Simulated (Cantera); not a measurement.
What does this Cantera script print?

```python
import numpy as np
import cantera as ct

gas = ct.Solution("gri30.yaml")
gas.TPX = 1325, 1100000, {'CH4': 1, 'CO2': 0.98, 'H2': 0.17, 'N2': 0.15}
reactor = ct.IdealGasConstPressureReactor(gas, energy="off", clone=False)
net = ct.ReactorNet([reactor])
net.rtol, net.atol = 1e-08, 1e-18
show = ['CH4', 'CO2', 'H2', 'CH2CO', 'CH3', 'HO2', 'H2O']
times = np.geomspace(0.0001, 70, 13)

steps = ct.SolutionArray(gas, extra=["t"])
rows = []
print(f"{'t/s':>10s}{'T/K':>9s}{'P/Pa':>11s}" + "".join(f"{s:>11s}" for s in show))
for t in times:
    while net.time < t:
        t_next = net.step()
        steps.append(gas.state, t=t_next)
    rows.append([np.interp(t, steps.t, y) for y in (steps.T, steps.P, *steps(*show).X.T)])
    print(f"{t:10.3e}{rows[-1][0]:9.1f}{rows[-1][1]:11.4g}" + "".join(f"{x:11.3e}" for x in rows[-1][2:]))
rate = np.gradient(steps.T, steps.t)
print("integrator steps:", len(steps.t))
if steps.T.max() > steps.T[0] + 200:
    print(f"time of steepest temperature rise: {steps.t[rate.argmax()]:.4e} s")
gas.TPX = 1325, 1100000, {'CH4': 1, 'CO2': 0.98, 'H2': 0.17, 'N2': 0.15}
gas.equilibrate("TP")
print(f"equilibrium (TP): T = {gas.T:.1f} K  " + "  ".join(f"{s} {gas[s].X[0]:.3e}" for s in show))
```

Output:

```
       t/s      T/K       P/Pa        CH4        CO2         H2      CH2CO        CH3        HO2        H2O
 1.000e-04   1325.0    1.1e+06  4.348e-01  4.261e-01  7.391e-02  2.091e-15  2.584e-06  6.110e-19  4.450e-07
 3.070e-04   1325.0    1.1e+06  4.348e-01  4.261e-01  7.391e-02  9.287e-14  4.168e-06  9.894e-19  2.843e-06
 9.423e-04   1325.0    1.1e+06  4.348e-01  4.261e-01  7.392e-02  1.524e-12  4.339e-06  1.028e-18  1.146e-05
 2.893e-03   1325.0    1.1e+06  4.347e-01  4.260e-01  7.392e-02  1.694e-11  4.507e-06  1.065e-18  3.869e-05
 8.879e-03   1325.0    1.1e+06  4.345e-01  4.259e-01  7.393e-02  1.704e-10  4.928e-06  1.160e-18  1.280e-04
 2.726e-02   1325.0    1.1e+06  4.339e-01  4.256e-01  7.400e-02  1.571e-09  5.640e-06  1.336e-18  4.378e-04
 8.367e-02   1325.0    1.1e+06  4.321e-01  4.242e-01  7.440e-02  1.039e-08  6.095e-06  1.551e-18  1.502e-03
 2.568e-01   1325.0    1.1e+06  4.261e-01  4.196e-01  7.593e-02  4.850e-08  6.268e-06  1.953e-18  4.941e-03
 7.884e-01   1325.0    1.1e+06  4.085e-01  4.043e-01  7.980e-02  2.304e-07  6.647e-06  3.028e-18  1.631e-02
 2.420e+00   1325.0    1.1e+06  3.629e-01  3.554e-01  8.079e-02  1.344e-06  7.644e-06  5.537e-18  5.496e-02
 7.429e+00   1325.0    1.1e+06  2.799e-01  2.522e-01  7.189e-02  7.199e-06  8.683e-06  8.160e-18  1.372e-01
 2.280e+01   1325.0    1.1e+06  2.509e-01  2.086e-01  7.648e-02  8.967e-06  8.897e-06  7.789e-18  1.597e-01
 7.000e+01   1325.0    1.1e+06  2.556e-01  1.904e-01  9.000e-02  5.777e-06  8.339e-06  5.237e-18  1.464e-01
integrator steps: 1071
equilibrium (TP): T = 1325.0 K  CH4 2.270e-02  CO2 6.106e-03  H2 4.703e-01  CH2CO 8.397e-08  CH3 3.243e-07  HO2 3.124e-21  H2O 1.182e-02
```

Model: GRI-Mech 3.0 (53 species, 325 reactions), integrated in Cantera.
